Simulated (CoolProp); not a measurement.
The fluid at 298.15 K and 10.6 MPa is throttled through a valve to 2.89 MPa with no heat exchange. The same conditions are run with several fluids, on thermodynamics alone (safety and materials aside).

Computed with CoolProp (reference Helmholtz-energy equation of state of each fluid (R21: Platzer 1990; R1123: Akasaka 2020; diethyl ether: Thol 2014; ethylbenzene: Zhou 2012; C3F8 (R218): Lemmon 2006)). The equations of Platzer and Polt are older, rougher fits.

```tsv
fluid	temperature change (K)	final density (kg/m³)
R21	+2.7	1370
R1123	-1.7	1020
diethyl ether	+2.5	709
ethylbenzene	+3.6	861
C3F8 (R218)	+0.2	1350
```
